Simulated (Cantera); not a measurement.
Feed: 1 mol Si, 0.03 mol CO2, 120 mol N2, held at 710000 Pa.

Method: chemical equilibrium by Gibbs-energy minimisation in Cantera with the NASA 1993 tables (ideal gas, pure condensed phases). Candidate condensed phases: C, Si, SiC, SiO2, Si2N2O, Si3N4; 34 gas species. Mutual solubility and eutectic melting of coexisting phases are not modelled. Kinetics and transport are ignored. All values below are at 1948 K.

Base state: N2 1.000, CO 0.000251, SiO 8.95e-5 (mole fractions); condensed: Si2N2O(s) + Si3N4(s).

### Question
What changes in the equilibrium state with this change: Si replaced by SiC?

### Answer
| species | before | after |
|---|---|---|
| N2 | 1.000 | 0.999 |
| CO | 0.000251 | 0.000495 |
| SiO | 8.95e-5 | 5.21e-6 |
| Si2N2O(s), mol | 0.0193 | 0 |
| Si3N4(s), mol | 0.317 | 0.00964 |
| SiC(s), mol | 0 | 0.970 |
